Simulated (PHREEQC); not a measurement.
Part of a PHREEQC output (ion-association model, wateq4f.dat) (species under 1e-09 mol/kgw left out):

```
Initial solution 1.

-----------------------------Solution composition------------------------------

	Elements           Molality       Moles

	B                 1.000e-01   1.000e-01
	F                 4.135e-01   4.135e-01
	Si                5.900e-04   5.900e-04

----------------------------Description of solution----------------------------

                                       pH  =   1.122      Charge balance
                                       pe  =   4.000
                        Activity of water  =   0.996
                 Ionic strength (mol/kgw)  =   9.387e-02
                       Mass of water (kg)  =   1.000e+00
                 Total alkalinity (eq/kg)  =  -4.135e-01
                       Temperature (°C)  =  88.00
                  Electrical balance (eq)  =  -4.328e-12
 Percent error, 100*(Cat-|An|)/(Cat+|An|)  =  -0.00
                               Iterations  =  14
                                  Total H  = 1.111789e+02
                                  Total O  = 5.553387e+01

----------------------------Distribution of species----------------------------

                                               Log       Log       Log    mole V
   Species          Molality    Activity  Molality  Activity     Gamma  cm³/mol

   H+              9.343e-02   7.558e-02    -1.030    -1.122    -0.092      0.00
   H2O             5.551e+01   9.959e-01     1.744    -0.002     0.000     18.64
B             1.000e-01
   BF4-            8.895e-02   6.421e-02    -1.051    -1.192    -0.142     (0)
   H3BO3           7.623e-03   7.789e-03    -2.118    -2.109     0.009     (0)
   BF3OH-          2.696e-03   1.946e-03    -2.569    -2.711    -0.142     (0)
   BF2(OH)2-       7.344e-04   5.301e-04    -3.134    -3.276    -0.142     (0)
   BF(OH)3-        8.463e-07   6.109e-07    -6.072    -6.214    -0.142     (0)
F             4.135e-01
   BF4-            8.895e-02   6.421e-02    -1.051    -1.192    -0.142     (0)
   HF              4.452e-02   4.549e-02    -1.351    -1.342     0.009     (0)
   BF3OH-          2.696e-03   1.946e-03    -2.569    -2.711    -0.142     (0)
   BF2(OH)2-       7.344e-04   5.301e-04    -3.134    -3.276    -0.142     (0)
   SiF6-2          4.349e-04   1.476e-04    -3.362    -3.831    -0.469     (0)
   H2F2            4.278e-04   4.371e-04    -3.369    -3.359     0.009     (0)
   F-              1.544e-04   1.143e-04    -3.811    -3.942    -0.131     (0)
   HF2-            2.929e-05   2.168e-05    -4.533    -4.664    -0.131     (0)
   BF(OH)3-        8.463e-07   6.109e-07    -6.072    -6.214    -0.142     (0)
Si            5.900e-04
   SiF6-2          4.349e-04   1.476e-04    -3.362    -3.831    -0.469     (0)
   H4SiO4          1.551e-04   1.585e-04    -3.809    -3.800     0.009     (0)

------------------------------Saturation indices-------------------------------

  Phase               SI** log IAP   log K(361 K,   1 atm)

  Chalcedony       -0.85     -3.80   -2.95  SiO2
  Cristobalite     -0.91     -3.80   -2.88  SiO2
  H2(g)           -10.24    -13.62   -3.37  H2
  H2O(g)           -0.17     -0.00    0.16  H2O
  O2(g)           -45.25    -48.36   -3.11  O2
  Quartz           -0.58     -3.80   -3.21  SiO2
  Silicagel        -1.35     -3.80   -2.45  SiO2
  SiO2(a)          -1.51     -3.80   -2.28  SiO2

**For a gas, SI = log10(fugacity). Fugacity = pressure * phi / 1 atm.
  For ideal gases, phi = 1.
```

Task: What share of the Si does its main species hold, and what mean charge does dissolved Si carry?

Result: SiF6-2 holds 74 % of the Si; over all its species the charge per Si is -1.47.

This is a speciation only: nothing precipitates in the calculation. Complexes and solids missing from the database can't appear. Away from 25 °C the constants follow the database's enthalpies or fits; those with neither stay at their 25 °C values. SiF6-2 is the database's only silicon fluoride. Real BF4- forms and hydrolyses slowly; the run takes it at equilibrium. Rows of some solids may be left out of the saturation table. The pe isn't typed and stays at its default of 4, so the indices of metals, sulfur and redox gases mean little. Solids whose constants lack an enthalpy keep their 25 °C log K in the table.
